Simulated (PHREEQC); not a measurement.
Part of a PHREEQC output (ion-association model, phreeqc.dat) (species under 1e-09 mol/kgw left out):

```
Initial solution 1.

-----------------------------Solution composition------------------------------

	Elements           Molality       Moles

	N(-3)             3.300e-02   3.300e-02
	S(-2)             3.300e-02   3.300e-02

----------------------------Description of solution----------------------------

                                       pH  =   7.383      Charge balance
                                       pe  =   4.000
    Specific Conductance (µS/cm,  65°C)  = 7387
                        Density (g/cm³)  =   0.98086
                               Volume (L)  =   1.02123
                        Activity of water  =   0.999
                 Ionic strength (mol/kgw)  =   2.908e-02
                       Mass of water (kg)  =   1.000e+00
                 Total alkalinity (eq/kg)  =   3.300e-02
                       Temperature (°C)  =  65.00
                  Electrical balance (eq)  =   4.319e-12
 Percent error, 100*(Cat-|An|)/(Cat+|An|)  =   0.00
                               Iterations  =   4
                                  Total H  = 1.111774e+02
                                  Total O  = 5.550622e+01

----------------------------Distribution of species----------------------------

                                               Log       Log       Log    mole V
   Species          Molality    Activity  Molality  Activity     Gamma  cm³/mol

   OH-             3.634e-06   3.034e-06    -5.440    -5.518    -0.078     -3.86
   H+              4.774e-08   4.137e-08    -7.321    -7.383    -0.062      0.00
   H2O             5.551e+01   9.989e-01     1.744    -0.000     0.000     18.37
N(-3)         3.300e-02
   NH4+            2.908e-02   2.406e-02    -1.536    -1.619    -0.082     18.33
   NH3             3.922e-03   3.948e-03    -2.407    -2.404     0.003     24.73
S(-2)         3.300e-02
   HS-             2.907e-02   2.427e-02    -1.537    -1.615    -0.078     21.22
   H2S             3.927e-03   3.953e-03    -2.406    -2.403     0.003     37.26
   S-2             1.557e-06   7.933e-07    -5.808    -6.101    -0.293     (0)

------------------------------Saturation indices-------------------------------

  Phase               SI** log IAP   log K(338 K,   1 atm)

  H2(g)           -22.93    -26.07   -3.14  H2
  H2O(g)           -0.61     -0.00    0.61  H2O
  H2S(g)           -1.06     -9.00   -7.93  H2S
  NH3(g)           -3.48     -2.40    1.08  NH3
  O2(g)           -25.78    -28.86   -3.08  O2
  Sulfur           16.31     20.36    4.06  S

**For a gas, SI = log10(fugacity). Fugacity = pressure * phi / 1 atm.
  For ideal gases, phi = 1.
```

Task: What share of the N does its main species hold, and what mean charge does dissolved N carry?

Result: NH4+ holds 88 % of the N; over all its species the charge per N is 0.88.

Precipitation was switched off in this run. Constants without temperature data keep their 25 °C values here. Rows of some solids may be left out of the saturation table. The pe isn't typed and stays at its default of 4, so the indices of metals, sulfur and redox gases mean little. Solids whose constants lack an enthalpy keep their 25 °C log K in the table.
